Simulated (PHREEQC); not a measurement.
Part of a PHREEQC output (ion-association model, phreeqc.dat) (species under 1e-09 mol/kgw left out):

```
Initial solution 1.

-----------------------------Solution composition------------------------------

	Elements           Molality       Moles

	Cl                2.600e-02   2.600e-02
	F                 6.850e-03   6.850e-03
	Tma               7.500e-04   7.500e-04

----------------------------Description of solution----------------------------

                                       pH  =   1.656      Charge balance
                                       pe  =   4.000
    Specific Conductance (µS/cm,  67°C)  = 20460
                        Density (g/cm³)  =   0.98002
                               Volume (L)  =   1.02155
                        Activity of water  =   0.999
                 Ionic strength (mol/kgw)  =   2.611e-02
                       Mass of water (kg)  =   1.000e+00
                 Total alkalinity (eq/kg)  =  -3.210e-02
                       Temperature (°C)  =  67.00
                  Electrical balance (eq)  =  -6.569e-13
 Percent error, 100*(Cat-|An|)/(Cat+|An|)  =  -0.00
                               Iterations  =   8
                                  Total H  = 1.110445e+02
                                  Total O  = 5.550622e+01

----------------------------Distribution of species----------------------------

                                               Log       Log       Log    mole V
   Species          Molality    Activity  Molality  Activity     Gamma  cm³/mol

   H+              2.536e-02   2.208e-02    -1.596    -1.656    -0.060      0.00
   H2O             5.551e+01   9.990e-01     1.744    -0.000     0.000     18.39
Cl            2.600e-02
   Cl-             2.600e-02   2.191e-02    -1.585    -1.659    -0.074     18.04
F             6.850e-03
   HF              6.736e-03   6.776e-03    -2.172    -2.169     0.003     13.69
   F-              1.079e-04   9.070e-05    -3.967    -4.042    -0.075     -1.88
   HF2-            3.189e-06   2.697e-06    -5.496    -5.569    -0.073     22.71
Tma           7.500e-04
   Tma+            7.500e-04   6.331e-04    -3.125    -3.199    -0.074     (0)

------------------------------Saturation indices-------------------------------

  Phase               SI** log IAP   log K(340 K,   1 atm)

  H2(g)           -11.48    -14.62   -3.14  H2
  H2O(g)           -0.57     -0.00    0.57  H2O
  O2(g)           -48.17    -51.26   -3.08  O2

**For a gas, SI = log10(fugacity). Fugacity = pressure * phi / 1 atm.
  For ideal gases, phi = 1.
```

Task: What share of the F does its main species hold, and what mean charge does dissolved F carry?

Result: HF holds 98 % of the F; over all its species the charge per F is -0.02.

Precipitation was switched off in this run. (CH3)4N+ isn't in the database: it is added as a free cation with an ion size of 4 Å. At this temperature some constants are extrapolated from 25 °C, and those without enthalpy data are left unchanged. Rows of some solids may be left out of the saturation table. The pe isn't typed and stays at its default of 4, so the indices of metals, sulfur and redox gases mean little. Solids whose constants lack an enthalpy keep their 25 °C log K in the table.
